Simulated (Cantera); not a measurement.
# Thermodynamics of silicon carbide growth, feed SiH2Cl2 + C2H4 + H2

Charge: 1 mol SiH2Cl2, a varied amount of C2H4, 24 mol H2, at 0.00230 bar.

These are equilibrium values from Cantera (NASA tables, ideal gas, pure condensed phases), not measurements of a reactor. Candidate condensed phases: C, C6H6, C7H8, C8H18, Si, SiC; 109 gas species. Mutual solubility and eutectic melting of coexisting phases are not modelled. The tables' values for SiCl3 are old estimates. Kinetics and transport are ignored.

Stable condensed phases:

```
T in K \ n(C2H4) in mol
         0.0094  0.013  0.017  0.021  0.025  0.029  0.033  0.037  0.041  0.044  0.048  0.052  0.056
   2273       A      A      A      A      A      A      A      A      A      A      A      A      A
   2248       A      A      A      A      A      A      A      A      A      A      A      A      A
   2223       A      A      A      A      A      A      A      A      A      A      A      A      A
   2198       A      A      A      A      A      A      A      A      A      A      A      A      A
   2173       A      A      A      A      A      A      A      A      A      B      B      B      B
   2148       A      A      A      A      A      A      B      B      B      B      B      B      B
   2123       A      A      A      A      B      B      B      B      B      B      B      B      B
   2098       A      A      A      B      B      B      B      B      B      B      B      B      B
   2073       A      A      B      B      B      B      B      B      B      B      B      B      B
   2048       A      B      B      B      B      B      B      B      B      B      B      B      B
   2023       A      B      B      B      B      B      B      B      B      B      B      B      B
   1998       C      C      C      C      C      C      C      C      C      C      C      C      C
   1973       C      C      C      C      C      C      C      C      C      C      C      C      C
   1948       C      C      C      C      C      C      C      C      C      C      C      C      C
```

A: gas only; B: SiC; C: Si + SiC.
